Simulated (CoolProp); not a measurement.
The fluid at 293.15 K and 1.38 MPa expands adiabatically to 0.525 MPa with isentropic efficiency 0.7. The same conditions are run with several fluids, on thermodynamics alone (safety and materials aside).

The numbers come from the reference Helmholtz-energy equation of state of each fluid (CHF3 (R23): Penoncello 2003; ethylene: Smukala 2000; CF4 (R14): Platzer 1990; hydrogen chloride: Thol 2018; dry air: Lemmon 2000) in CoolProp. The equations of Platzer and Polt are older, rougher fits. Blends and air are pseudo-pure fits.

```csv
fluid,work (kJ/kg),final temperature (K),final density (kg/m³)
CHF3 (R23),(withheld),255.3,(withheld)
ethylene,49.0,(withheld),7.45
CF4 (R14),16.6,(withheld),21.7
hydrogen chloride,(withheld),(withheld),(withheld)
dry air,49.3,242.6,(withheld)
```

Task: Fill in the missing entries.

Result: 
- CHF3 (R23), work (kJ/kg): 19.3
- CHF3 (R23), final density (kg/m³): 18.7
- ethylene, final temperature (K): 250.9
- CF4 (R14), final temperature (K): 263.5
- hydrogen chloride, work (kJ/kg): 36.1
- hydrogen chloride, final temperature (K): 239.2
- hydrogen chloride, final density (kg/m³): 10.3
- dry air, final density (kg/m³): 7.58
